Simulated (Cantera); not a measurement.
Charge: 1 mol Si, 8 mol HBr, at 677 °C and 0.100 bar.

Equilibrium computed with Cantera from the NASA thermochemical tables; the gas is ideal and each condensed phase is pure. Candidate condensed phases: Br2, Si; 19 gas species. The tables' values for SiBr3 are old estimates; treat these amounts as uncertain. Kinetics and transport are ignored.

Base state: HBr 0.572, H2 0.286, SiBr4 0.143, SiHBr3 0.000187, SiBr3 1.54e-5 (mole fractions); condensed: gas only.

Q: What changes in the equilibrium state with this change: temperature from 677 °C to 1375 °C?

A: 
```json
[
 {"species": "HBr", "before": "0.572", "after": "0.678"},
 {"species": "H2", "before": "0.286", "after": "0.167"},
 {"species": "SiBr2", "before": "6.12e-7", "after": "0.0934"},
 {"species": "SiBr4", "before": "0.143", "after": "0.0201"},
 {"species": "Br", "before": "4.98e-6", "after": "0.0282"},
 {"species": "SiBr3", "before": "1.54e-5", "after": "0.0125"},
 {"species": "H", "before": "<1e-9", "after": "0.000115"},
 {"species": "SiBr", "before": "<1e-9", "after": "1.38e-5"},
 {"species": "Br2", "before": "2.60e-7", "after": "0.000211"}
]
```
The tables' values for SiBr3, SiBr are old estimates; treat these amounts as uncertain.

Q: What changes in the equilibrium state with this change: temperature from 677 °C to 1077 °C?

A: 
```json
[
 {"species": "HBr", "before": "0.572", "after": "0.596"},
 {"species": "H2", "before": "0.286", "after": "0.262"},
 {"species": "SiBr4", "before": "0.143", "after": "0.118"},
 {"species": "SiBr2", "before": "6.12e-7", "after": "0.0139"},
 {"species": "SiBr3", "before": "1.54e-5", "after": "0.00698"},
 {"species": "Br", "before": "4.98e-6", "after": "0.00166"}
]
```
